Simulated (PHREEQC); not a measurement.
Part of a PHREEQC output (ion-association model, wateq4f.dat) (species under 1e-09 mol/kgw left out):

```
Initial solution 1.

-----------------------------Solution composition------------------------------

	Elements           Molality       Moles

	Al                1.500e-02   1.500e-02
	Cl                9.900e-02   9.900e-02
	Cu(2)             2.700e-02   2.700e-02
	S(6)              8.800e-03   8.800e-03

----------------------------Description of solution----------------------------

                                       pH  =   1.877      Charge balance
                                       pe  =   4.000
                        Activity of water  =   0.997
                 Ionic strength (mol/kgw)  =   1.598e-01
                       Mass of water (kg)  =   1.000e+00
                 Total alkalinity (eq/kg)  =  -1.760e-02
                       Temperature (°C)  =  25.00
                  Electrical balance (eq)  =  -2.841e-11
 Percent error, 100*(Cat-|An|)/(Cat+|An|)  =  -0.00
                               Iterations  =  10
                                  Total H  = 1.110300e+02
                                  Total O  = 5.554142e+01

----------------------------Distribution of species----------------------------

                                               Log       Log       Log    mole V
   Species          Molality    Activity  Molality  Activity     Gamma  cm³/mol

   H+              1.645e-02   1.326e-02    -1.784    -1.877    -0.093      0.00
   H2O             5.551e+01   9.973e-01     1.744    -0.001     0.000     18.07
Al            1.500e-02
   Al+3            1.060e-02   1.529e-03    -1.975    -2.816    -0.841     (0)
   AlSO4+          4.296e-03   3.198e-03    -2.367    -2.495    -0.128     (0)
   Al(SO4)2-       8.989e-05   6.692e-05    -4.046    -4.174    -0.128     (0)
   AlHSO4+2        1.149e-05   3.761e-06    -4.940    -5.425    -0.485     (0)
   AlOH+2          3.426e-06   1.142e-06    -5.465    -5.942    -0.477     (0)
Cl            9.900e-02
   Cl-             9.674e-02   7.052e-02    -1.014    -1.152    -0.137     (0)
   CuCl+           2.143e-03   1.575e-03    -2.669    -2.803    -0.134     (0)
   CuCl2           5.750e-05   5.966e-05    -4.240    -4.224     0.016     (0)
   CuCl3-          2.031e-08   1.493e-08    -7.692    -7.826    -0.134     (0)
Cu(2)         2.700e-02
   Cu+2            2.372e-02   8.298e-03    -1.625    -2.081    -0.456     (0)
   CuCl+           2.143e-03   1.575e-03    -2.669    -2.803    -0.134     (0)
   CuSO4           1.081e-03   1.121e-03    -2.966    -2.950     0.016     (0)
   CuCl2           5.750e-05   5.966e-05    -4.240    -4.224     0.016     (0)
   CuCl3-          2.031e-08   1.493e-08    -7.692    -7.826    -0.134     (0)
   CuOH+           8.489e-09   6.240e-09    -8.071    -8.205    -0.134     (0)
S(6)          8.800e-03
   AlSO4+          4.296e-03   3.198e-03    -2.367    -2.495    -0.128     (0)
   SO4-2           2.086e-03   6.617e-04    -2.681    -3.179    -0.499     (0)
   HSO4-           1.146e-03   8.532e-04    -2.941    -3.069    -0.128     (0)
   CuSO4           1.081e-03   1.121e-03    -2.966    -2.950     0.016     (0)
   Al(SO4)2-       8.989e-05   6.692e-05    -4.046    -4.174    -0.128     (0)
   AlHSO4+2        1.149e-05   3.761e-06    -4.940    -5.425    -0.485     (0)

------------------------------Saturation indices-------------------------------

  Phase               SI** log IAP   log K(298 K,   1 atm)

  Al(OH)3(a)       -7.99      2.81   10.80  Al(OH)3
  Antlerite       -10.21     -1.92    8.29  Cu3(OH)4SO4
  Atacamite        -7.03      0.31    7.34  Cu2(OH)3Cl
  Basaluminite    -18.38      4.32   22.70  Al4(OH)10SO4
  Boehmite         -5.77      2.81    8.58  AlOOH
  Brochantite     -15.59     -0.25   15.34  Cu4(OH)6SO4
  Chalcanthite     -2.63     -5.27   -2.64  CuSO4:5H2O
  Cu(OH)2          -6.97      1.67    8.64  Cu(OH)2
  CuOCuSO4        -15.12     -3.59   11.53  CuO:CuSO4
  CuSO4            -8.27     -5.26    3.01  CuSO4
  Diaspore         -4.06      2.81    6.88  AlOOH
  Gibbsite         -5.30      2.81    8.11  Al(OH)3
  H2(g)           -11.75    -14.90   -3.15  H2
  H2O(g)           -1.51     -0.00    1.51  H2O
  Jurbanite        -0.89     -4.12   -3.23  AlOHSO4
  Langite         -17.04     -0.25   16.79  Cu4(OH)6SO4:H2O
  Melanothallite   -8.11     -4.38    3.73  CuCl2
  O2(g)           -59.68    -62.57   -2.89  O2
  Tenorite         -5.95      1.67    7.62  CuO

**For a gas, SI = log10(fugacity). Fugacity = pressure * phi / 1 atm.
  For ideal gases, phi = 1.
```

What share of the Cu does its main species hold, and what mean charge does dissolved Cu carry?

Cu+2 holds 88 % of the Cu; over all its species the charge per Cu is 1.84.

No solid was allowed to form. Rows of some solids may be left out of the saturation table. The pe isn't typed and stays at its default of 4, so the indices of metals, sulfur and redox gases mean little.
